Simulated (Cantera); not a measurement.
A Cantera script and what it prints.

```python
import numpy as np
import cantera as ct

gas_names = [...]  # 151 gases of nasa_gas.yaml made of C, H, N, O, Si
cond_names = """
    C(gr) C6H6(L) C7H8(L) C8H18(L),n-octa H2O(s) H2O(L) Si(cr) Si(L) SiC(b) SiO2(Lqz) SiO2(hqz) SiO2(L)
    Si2N2O(s) Si3N4(a)
""".split()


# ... load() reads the species with a 1 bar reference pressure and builds the phases ...
atoms = {
    'SiC': {'Si': 1, 'C': 1},
    'H2O': {'H': 2, 'O': 1},
    'N2': {'N': 2},
}
top_T = {'C(gr)': 4500, 'SiC(b)': 3050, 'Si2N2O(s)': 2100, 'Si3N4(a)': 2400}  # K; cautious upper limits of use, not melting points


# ... equilibrate(T, P, feed) seeds the gas with the atoms and calls Mixture.equilibrate('TP', solver="vcs", rtol=1e-11, max_steps=5000) ...
results = []
feed = {'SiC': 1, 'H2O': 1, 'N2': 1.7}  # mol
for P in [0.1, 0.5, 2.5, 13, 63, 320, 1600, 7900, 40000, 200000, 1000000]:
    for T in [950, 1050, 1150, 1250, 1350, 1450, 1550, 1650, 1750, 1850, 1950, 2050]:
        mix = equilibrate(T, P, feed)
        results.append((T, P, feed, dict(zip(mix.species_names, mix.species_moles))))

for T, P, feed, n in results:
    print(f"{T:7g} {P:10.4g}  " + (" + ".join(c for c in cond_names if n.get(c, 0) > 1e-12) or "gas only"))
```

Output:

```
    950        0.1  C(gr) + Si2N2O(s)
   1050        0.1  C(gr) + Si2N2O(s)
   1150        0.1  SiC(b) + Si2N2O(s)
   1250        0.1  SiC(b) + Si2N2O(s)
   1350        0.1  SiC(b)
   1450        0.1  SiC(b)
   1550        0.1  SiC(b)
   1650        0.1  SiC(b)
   1750        0.1  SiC(b)
   1850        0.1  gas only
   1950        0.1  gas only
   2050        0.1  gas only
    950        0.5  C(gr) + Si2N2O(s)
   1050        0.5  C(gr) + Si2N2O(s)
   1150        0.5  C(gr) + Si2N2O(s)
   1250        0.5  SiC(b) + Si2N2O(s)
   1350        0.5  SiC(b) + Si2N2O(s)
   1450        0.5  SiC(b)
   1550        0.5  SiC(b)
   1650        0.5  SiC(b)
   1750        0.5  SiC(b)
   1850        0.5  SiC(b)
   1950        0.5  gas only
   2050        0.5  gas only
    950        2.5  C(gr) + SiO2(hqz) + Si2N2O(s)
   1050        2.5  C(gr) + Si2N2O(s)
   1150        2.5  C(gr) + Si2N2O(s)
   1250        2.5  C(gr) + SiC(b) + Si2N2O(s)
   1350        2.5  SiC(b) + Si2N2O(s)
   1450        2.5  SiC(b) + Si2N2O(s)
   1550        2.5  SiC(b)
   1650        2.5  SiC(b)
   1750        2.5  SiC(b)
   1850        2.5  SiC(b)
   1950        2.5  SiC(b)
   2050        2.5  gas only
    950         13  C(gr) + SiO2(hqz) + Si2N2O(s)
   1050         13  C(gr) + Si2N2O(s)
   1150         13  C(gr) + Si2N2O(s)
   1250         13  C(gr) + Si2N2O(s)
   1350         13  SiC(b) + Si2N2O(s)
   1450         13  SiC(b) + Si2N2O(s)
   1550         13  SiC(b)
   1650         13  SiC(b)
   1750         13  SiC(b)
   1850         13  SiC(b)
   1950         13  SiC(b)
   2050         13  SiC(b)
    950         63  C(gr) + SiO2(hqz) + Si2N2O(s)
   1050         63  C(gr) + SiO2(hqz) + Si2N2O(s)
   1150         63  C(gr) + Si2N2O(s)
   1250         63  C(gr) + Si2N2O(s)
   1350         63  C(gr) + Si2N2O(s)
   1450         63  SiC(b) + Si2N2O(s)
   1550         63  SiC(b) + Si2N2O(s)
   1650         63  SiC(b)
   1750         63  SiC(b)
   1850         63  SiC(b)
   1950         63  SiC(b)
   2050         63  SiC(b)
    950        320  C(gr) + SiO2(hqz) + Si2N2O(s)
   1050        320  C(gr) + SiO2(hqz) + Si2N2O(s)
   1150        320  C(gr) + Si2N2O(s)
   1250        320  C(gr) + Si2N2O(s)
   1350        320  C(gr) + Si2N2O(s)
   1450        320  C(gr) + Si2N2O(s)
   1550        320  SiC(b) + Si2N2O(s)
   1650        320  SiC(b) + Si2N2O(s)
   1750        320  SiC(b)
   1850        320  SiC(b)
   1950        320  SiC(b)
   2050        320  SiC(b)
    950       1600  C(gr) + SiO2(hqz) + Si2N2O(s)
   1050       1600  C(gr) + SiO2(hqz) + Si2N2O(s)
   1150       1600  C(gr) + SiO2(hqz) + Si2N2O(s)
   1250       1600  C(gr) + Si2N2O(s)
   1350       1600  C(gr) + Si2N2O(s)
   1450       1600  C(gr) + Si2N2O(s)
   1550       1600  C(gr) + Si2N2O(s)
   1650       1600  SiC(b) + Si2N2O(s)
   1750       1600  SiC(b) + Si2N2O(s)
   1850       1600  SiC(b)
   1950       1600  SiC(b)
   2050       1600  SiC(b)
    950       7900  C(gr) + SiO2(hqz) + Si2N2O(s)
   1050       7900  C(gr) + SiO2(hqz) + Si2N2O(s)
   1150       7900  C(gr) + SiO2(hqz) + Si2N2O(s)
   1250       7900  C(gr) + SiO2(hqz) + Si2N2O(s)
   1350       7900  C(gr) + Si2N2O(s)
   1450       7900  C(gr) + Si2N2O(s)
   1550       7900  C(gr) + Si2N2O(s)
   1650       7900  C(gr) + Si2N2O(s)
   1750       7900  SiC(b) + Si2N2O(s)
   1850       7900  SiC(b) + Si2N2O(s)
   1950       7900  SiC(b)
   2050       7900  SiC(b)
    950      4e+04  C(gr) + SiO2(hqz) + Si2N2O(s)
   1050      4e+04  C(gr) + SiO2(hqz) + Si2N2O(s)
   1150      4e+04  C(gr) + SiO2(hqz) + Si2N2O(s)
   1250      4e+04  C(gr) + SiO2(hqz) + Si2N2O(s)
   1350      4e+04  C(gr) + SiO2(hqz) + Si2N2O(s)
   1450      4e+04  C(gr) + Si2N2O(s)
   1550      4e+04  C(gr) + Si2N2O(s)
   1650      4e+04  C(gr) + Si2N2O(s)
   1750      4e+04  C(gr) + Si2N2O(s)
   1850      4e+04  SiC(b) + Si2N2O(s)
   1950      4e+04  SiC(b) + Si2N2O(s)
   2050      4e+04  SiC(b) + Si2N2O(s)
    950      2e+05  C(gr) + SiO2(hqz) + Si2N2O(s)
   1050      2e+05  C(gr) + SiO2(hqz) + Si2N2O(s)
   1150      2e+05  C(gr) + SiO2(hqz) + Si2N2O(s)
   1250      2e+05  C(gr) + SiO2(hqz) + Si2N2O(s)
   1350      2e+05  C(gr) + SiO2(hqz) + Si2N2O(s)
   1450      2e+05  C(gr) + SiO2(hqz) + Si2N2O(s)
   1550      2e+05  C(gr) + Si2N2O(s)
   1650      2e+05  C(gr) + Si2N2O(s)
   1750      2e+05  C(gr) + Si2N2O(s)
   1850      2e+05  C(gr) + Si2N2O(s)
   1950      2e+05  SiC(b) + Si2N2O(s)
   2050      2e+05  SiC(b) + Si2N2O(s)
    950      1e+06  C(gr) + SiO2(hqz) + Si2N2O(s)
   1050      1e+06  C(gr) + SiO2(hqz) + Si2N2O(s)
   1150      1e+06  C(gr) + SiO2(hqz) + Si2N2O(s)
   1250      1e+06  C(gr) + SiO2(hqz) + Si2N2O(s)
   1350      1e+06  C(gr) + SiO2(hqz) + Si2N2O(s)
   1450      1e+06  C(gr) + SiO2(hqz) + Si2N2O(s)
   1550      1e+06  C(gr) + SiO2(hqz) + Si2N2O(s)
   1650      1e+06  C(gr) + Si2N2O(s)
   1750      1e+06  C(gr) + Si2N2O(s)
   1850      1e+06  C(gr) + Si2N2O(s)
   1950      1e+06  C(gr) + Si2N2O(s)
   2050      1e+06  C(gr) + Si2N2O(s)
```

Cantera equilibrium calculation (NASA polynomials, part measured and part estimated; ideal gas, pure solids and liquids). N2 is the only nitrogen source here; it is nearly inert below about 1500 K, so the nitride shown seldom forms there in practice. Mutual solubility and eutectic melting of coexisting phases are not modelled. The tables hold silica as quartz up to 1696 K and as liquid above; real silica turns to tridymite and cristobalite and melts near 1996 K. Gases not in the tables: Si(OH)4.
